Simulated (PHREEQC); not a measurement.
## Brackish or sea water: an equilibrium model

Synthetic water in mmol/kgw, 60 °C, pH 6.6: Na 128; K 2.5; Ca 0.424; Mg 26.7; Cl 161; S(6) 5.87; Alkalinity (meq/kgw) 5.24; Ba 0.02.

Valence states are taken as typed.

Model: Pitzer model, pitzer.dat, run in PHREEQC.

Q: Give the saturation index SI = log(IAP/K) of Epsomite (MgSO4:7H2O), Magnesite (MgCO3), Halite (NaCl), before anything precipitates. Which could form?

A: Epsomite -3.51; Magnesite -0.17; Halite -3.59. All of them are undersaturated. (pH 6.60.)

At this temperature some constants are extrapolated from 25 °C, and those without enthalpy data are left unchanged.
